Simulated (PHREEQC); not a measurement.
Acid mine or pickling water (model solution)

A made-up water analysis in mg/L, 25 °C, pH 3.16, pe 9.6:

```
constituent   mg/L
-----------  -----
Na            97.1
K             25.9
Ca             235
Mg            34.5
Cl             176
S(6) as SO4    746
Fe(3)          0.3
Si as SiO2    19.3
Ba           0.972
Br            1.87
Pb            1.48
```

Valence states are taken as typed.

Model: ion-association model, wateq4f.dat, run in PHREEQC.

- ionic strength = 0.0275 mol/kgw
- total alkalinity = -1.04 meq/kg
- charge-balance error = 0.0 %

| species | molality | activity | log γ |
|---|---|---|---|
| SO4-2 | 0.00560 | 0.00302 | -0.267 |
| Cl- | 0.00497 | 0.00422 | -0.071 |
| Ca+2 | 0.00441 | 0.00242 | -0.262 |
| Na+ | 0.00417 | 0.00357 | -0.067 |
| CaSO4 | 0.00145 | 0.00146 | 0.003 |
| Mg+2 | 0.00102 | 0.000568 | -0.255 |
| H+ | 0.000789 | 0.000692 | -0.057 |

No solid was allowed to form. Examples of supersaturated solids here: Barite, Hematite (slow to form). Others may be too. Species that the database lacks are ignored.
